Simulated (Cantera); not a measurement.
# Reactions in the system H-N-O-Zr

Source: NASA polynomial tables (part measured, part estimated), evaluated in Cantera. Values are per mole of reaction as written; species without (g) are pure solids or liquids, kept so even where they would boil at 1 bar.

Zr + 12 H(g) + 2 N2O(g) = ZrO2(g) + 4 NH3(g)

```csv
T (K),ΔH° (kJ),ΔS° (J/K),ΔG° (kJ),log10 K,condensed phases
1723,-3410.5,-1033.2,-1630.3,49.42,Zr(β)
1873,-3420.4,-1038.7,-1474.8,41.13,Zr(β)
2023,-3429.6,-1043.5,-1318.7,34.05,Zr(β)
2173,-3459.5,-1057.6,-1161.4,27.92,Zr(l)
2323,-3468.5,-1061.6,-1002.4,22.54,Zr(l)
2473,-3476.9,-1065.1,-842.9,17.80,Zr(l)
2623,-3484.8,-1068.2,-682.9,13.60,Zr(l)
2773,-3492.2,-1070.9,-522.5,9.84,Zr(l)
```
